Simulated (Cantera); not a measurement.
Input: 1 mol Ti(OiPr)4, 45 mol NH3, 3.9 mol H2, held at 0.0450 bar.

These are equilibrium values from Cantera (NASA tables, ideal gas, pure condensed phases), not measurements of a reactor. Candidate condensed phases: C, C6H6, C7H8, C8H18, H2O, Ti, TiC, TiN, TiO, TiO2, Ti2O3, Ti3O5, Ti4O7; 139 gas species. The feed counts by its element totals alone. TiN: taken at fixed stoichiometry. Kinetics and transport are ignored. All values below are at 1275 K.

Base state: H2 0.766, N2 0.198, CO 0.0359, CH4 0.000245, HCN 6.33e-5, H2O 1.44e-5 (mole fractions); condensed: C(graphite) + TiN(s).

Question: What changes in the equilibrium state with this change: NH3 from 45 to 0.21 mol?

Answer: 
```
species            before    after
----------------  -------  -------
H2                  0.766    0.850
CO                 0.0359    0.147
N2                  0.198  0.00265
HCN               6.33e-5  7.73e-6
H2O               1.44e-5  6.55e-5
C(graphite), mol     7.97     8.46
TiN(s), mol          1.00   0.0963
TiC(s), mol             0    0.391
Ti3O5(s), mol           0    0.171
```
Mutual solubility and eutectic melting of coexisting phases are not modelled. TiN, TiC: taken at fixed stoichiometry. Condensed phases not in the tables: solid solutions among these carbides, nitrides and lower oxides.
